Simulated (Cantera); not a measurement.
Input: 1 mol SF6, 2.2 mol H2O, held at 550 K.

Equilibrium computed with Cantera from the NASA thermochemical tables; the gas is ideal and each condensed phase is pure. Candidate condensed phases: H2O, H2SO4, S; 43 gas species. The ideal-gas law is rough above about 30 bar. Equilibrium is a limit: real reactors are often held back by kinetics, nucleation or transport.

x: gas mole fraction; nothing condenses.

```
P (Pa)     x HF  x SO2F2    x H2F2  x HSO3F     x SO3    x H3F3    x H6F6
--------  -----  -------  --------  -------  --------  --------  --------
10        0.814    0.148   4.80e-8  3.39e-5    0.0340    <1e-12    <1e-12
84        0.814    0.148       [?]      [?]    0.0352    <1e-12    <1e-12
710       0.814    0.149       [?]      [?]    0.0339       [?]    <1e-12
6000      0.812    0.151   2.87e-5   0.0138    0.0231  8.31e-10    <1e-12
50000     0.808    0.154  0.000237   0.0310   0.00627   5.69e-8    <1e-12
420000    0.805    0.155   0.00197   0.0366  0.000883   3.97e-6  7.55e-12
3600000   0.787    0.157    0.0162   0.0379  0.000109  0.000273   3.06e-7
30000000  0.662    0.178    0.0953   0.0434   1.78e-5    0.0113   0.00434
```

**Question.** Some entries are withheld; supply them.

**Answer.** 
- 710, x H2F2: 3.41e-6
- 710, x HSO3F: 0.00240
- 710, x H3F3: 1.17e-11
- 84, x H2F2: 4.04e-7
- 84, x HSO3F: 0.000295
